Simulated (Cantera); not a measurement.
What does this Cantera script print?

```python
import numpy as np
import cantera as ct

gas_names = """
    C CN CO CO2 C2 CCN CNC C2N2 C2O C3 C3O2 C4 C4N2 C5 N NCO NO NO2 NO3 N2 N2O O O2 O3 Si SiC SiC2 SiN
    SiO SiO2 Si2 Si2C Si2N Si3
""".split()
cond_names = """
    C(gr) Si(cr) Si(L) SiC(b) SiO2(Lqz) SiO2(hqz) SiO2(L) Si2N2O(s) Si3N4(a)
""".split()


# ... load() reads the species with a 1 bar reference pressure and builds the phases ...
atoms = {
    'SiC': {'Si': 1, 'C': 1},
    'CO2': {'C': 1, 'O': 2},
    'N2': {'N': 2},
}
top_T = {'C(gr)': 4500, 'SiC(b)': 3050, 'Si2N2O(s)': 2100, 'Si3N4(a)': 2400}  # K; cautious upper limits of use, not melting points


# ... equilibrate(T, P, feed) seeds the gas with the atoms and calls Mixture.equilibrate('TP', solver="vcs", rtol=1e-11, max_steps=5000) ...
results = []
T = 973.15  # K
P = 890000  # Pa
for m in [0.018, 0.024, 0.033, 0.045, 0.061, 0.082, 0.11, 0.15, 0.21, 0.28, 0.38, 0.52, 0.71]:
    feed = {'SiC': 1, 'CO2': m, 'N2': 3.5}  # mol
    mix = equilibrate(T, P, feed)
    results.append((T, P, feed, dict(zip(mix.species_names, mix.species_moles))))

top = {s: max(r[3][s] / sum(r[3][g] for g in gas_names) for r in results) for s in gas_names}
cols = sorted((s for s in top if top[s] > 1e-06), key=lambda s: -top[s])[:6]
seen = [c for c in cond_names if any(r[3].get(c, 0) > 1e-12 for r in results)]
print("log10 of partial pressures in bar; condensed amounts in mol")
print(f"{'n(CO2)':>10s}" + "".join(f"{s[:9]:>10s}" for s in cols + seen))
for T, P, feed, n in results:
    ng = sum(n[g] for g in gas_names)
    print(f"{feed['CO2']:10.4g}" + "".join(f"{np.log10(max(n[s] / ng * P / 1e5, 1e-99)):10.3f}" for s in cols)
          + "".join(f"{n.get(c, 0):10.4g}" for c in seen))
```

Output:

```
log10 of partial pressures in bar; condensed amounts in mol
    n(CO2)        N2        CO     C(gr) SiO2(hqz) Si2N2O(s)  Si3N4(a)
     0.018     0.949    -9.947     1.018         0     0.036    0.3093
     0.024     0.949    -9.947     1.024         0     0.048    0.3013
     0.033     0.949    -9.947     1.033         0     0.066    0.2893
     0.045     0.949    -9.947     1.045         0      0.09    0.2733
     0.061     0.949    -9.947     1.061         0     0.122     0.252
     0.082     0.949    -9.947     1.082         0     0.164     0.224
      0.11     0.949    -9.947      1.11         0      0.22    0.1867
      0.15     0.949    -9.947      1.15         0       0.3    0.1333
      0.21     0.949    -9.947      1.21         0      0.42   0.05333
      0.28     0.949    -3.362      1.28    0.0399      0.48         0
      0.38     0.949    -3.362      1.38    0.1732    0.4134         0
      0.52     0.949    -3.362      1.52    0.3599    0.3201         0
      0.71     0.949    -3.362      1.71    0.6132    0.1934         0
```

These are equilibrium values from Cantera (NASA tables, ideal gas, pure condensed phases), not measurements of a reactor. N2 is the only nitrogen source here; it is nearly inert below about 1500 K, so the nitride shown seldom forms there in practice.
